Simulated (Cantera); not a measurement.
Cantera with NASA thermochemical tables; ideal gases at 1 bar, condensed phases pure. Values are per mole of reaction as written; species without (g) are pure solids or liquids, kept so even where they would boil at 1 bar.

HF(g) + SrO = OH(g) + F(g) + Sr, with ΔH° = 983.3 kJ and ΔS° = 168.2 J/K at 300 K.

### Question
How far is the shortcut ΔG° ≈ ΔH°(300 K) − T·ΔS°(300 K) from the full temperature-dependent value at 1350, 1375, 1400, 1425, 1450, 1475 K?

### Answer
```json
[
 {"T (K)": "1350", "shortcut (kJ)": "756.3", "full (kJ)": "752.5", "difference (kJ)": "3.7", "difference in log10 K": "-0.14", "condensed phases": "SrO(s), Sr(l)"},
 {"T (K)": "1375", "shortcut (kJ)": "752.1", "full (kJ)": "748.1", "difference (kJ)": "3.9", "difference in log10 K": "-0.15", "condensed phases": "SrO(s), Sr(l)"},
 {"T (K)": "1400", "shortcut (kJ)": "747.8", "full (kJ)": "743.7", "difference (kJ)": "4.2", "difference in log10 K": "-0.16", "condensed phases": "SrO(s), Sr(l)"},
 {"T (K)": "1425", "shortcut (kJ)": "743.6", "full (kJ)": "739.2", "difference (kJ)": "4.4", "difference in log10 K": "-0.16", "condensed phases": "SrO(s), Sr(l)"},
 {"T (K)": "1450", "shortcut (kJ)": "739.4", "full (kJ)": "734.8", "difference (kJ)": "4.6", "difference in log10 K": "-0.17", "condensed phases": "SrO(s), Sr(l)"},
 {"T (K)": "1475", "shortcut (kJ)": "735.2", "full (kJ)": "730.4", "difference (kJ)": "4.9", "difference in log10 K": "-0.17", "condensed phases": "SrO(s), Sr(l)"}
]
```
The shortcut ignores heat capacities and the phase changes listed.
